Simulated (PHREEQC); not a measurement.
Part of a PHREEQC output (ion-association model, phreeqc.dat) (species under 1e-09 mol/kgw left out):

```
Initial solution 1.

-----------------------------Solution composition------------------------------

	Elements           Molality       Moles

	Cl                4.000e-03   4.000e-03
	Cu(2)             5.700e-04   5.700e-04
	N(5)              1.400e-03   1.400e-03
	Pb                2.000e-03   2.000e-03

----------------------------Description of solution----------------------------

                                       pH  =   3.620      Charge balance
                                       pe  =   4.000
    Specific Conductance (µS/cm,  25°C)  = 728
                        Density (g/cm³)  =   0.99765
                               Volume (L)  =   1.00303
                        Activity of water  =   1.000
                 Ionic strength (mol/kgw)  =   7.533e-03
                       Mass of water (kg)  =   1.000e+00
                 Total alkalinity (eq/kg)  =  -2.600e-04
                       Temperature (°C)  =  25.00
                  Electrical balance (eq)  =   8.026e-18
 Percent error, 100*(Cat-|An|)/(Cat+|An|)  =   0.00
                               Iterations  =  12
                                  Total H  = 1.110127e+02
                                  Total O  = 5.551042e+01

----------------------------Distribution of species----------------------------

                                               Log       Log       Log    mole V
   Species          Molality    Activity  Molality  Activity     Gamma  cm³/mol

   H+              2.601e-04   2.399e-04    -3.585    -3.620    -0.035      0.00
   H2O             5.551e+01   9.999e-01     1.744    -0.000     0.000     18.07
Cl            4.000e-03
   Cl-             3.806e-03   3.471e-03    -2.420    -2.459    -0.040     18.13
   PbCl+           1.878e-04   1.714e-04    -3.726    -3.766    -0.040      7.99
   CuCl+           4.090e-06   3.733e-06    -5.388    -5.428    -0.040      0.68
   PbCl2           9.415e-07   9.432e-07    -6.026    -6.025     0.001     34.97
   CuCl2           6.947e-09   6.959e-09    -8.158    -8.157     0.001     31.02
   PbCl3-          2.849e-09   2.601e-09    -8.545    -8.585    -0.040     66.00
Cu(2)         5.700e-04
   Cu+2            5.659e-04   3.995e-04    -3.247    -3.398    -0.151    -26.44
   CuCl+           4.090e-06   3.733e-06    -5.388    -5.428    -0.040      0.68
   CuOH+           1.825e-08   1.665e-08    -7.739    -7.779    -0.040     (0)
   CuCl2           6.947e-09   6.959e-09    -8.158    -8.157     0.001     31.02
N(5)          1.400e-03
   NO3-            1.375e-03   1.252e-03    -2.862    -2.903    -0.041     29.54
   PbNO3+          2.515e-05   2.296e-05    -4.599    -4.639    -0.040     (0)
Pb            2.000e-03
   Pb+2            1.786e-03   1.240e-03    -2.748    -2.906    -0.158    -15.37
   PbCl+           1.878e-04   1.714e-04    -3.726    -3.766    -0.040      7.99
   PbNO3+          2.515e-05   2.296e-05    -4.599    -4.639    -0.040     (0)
   PbCl2           9.415e-07   9.432e-07    -6.026    -6.025     0.001     34.97
   PbOH+           1.104e-07   1.008e-07    -6.957    -6.996    -0.040     (0)
   Pb2OH+3         6.358e-09   2.800e-09    -8.197    -8.553    -0.356     (0)
   PbCl3-          2.849e-09   2.601e-09    -8.545    -8.585    -0.040     66.00

------------------------------Saturation indices-------------------------------

  Phase               SI** log IAP   log K(298 K,   1 atm)

  H2(g)           -15.29    -18.39   -3.10  H2
  H2O(g)           -1.50     -0.00    1.50  H2O
  O2(g)           -52.71    -55.60   -2.89  O2
  Pb(OH)2          -3.82      4.33    8.15  Pb(OH)2

**For a gas, SI = log10(fugacity). Fugacity = pressure * phi / 1 atm.
  For ideal gases, phi = 1.
```

**Question.** What share of the Pb does its main species hold, and what mean charge does dissolved Pb carry?

**Answer.** Pb+2 holds 89 % of the Pb; over all its species the charge per Pb is 1.89.

This is a speciation only: nothing precipitates in the calculation. Species that the database lacks are ignored. Rows of some solids may be left out of the saturation table. The pe isn't typed and stays at its default of 4, so the indices of metals, sulfur and redox gases mean little. The printed conductance leaves out ions that have no diffusion coefficient in the database.
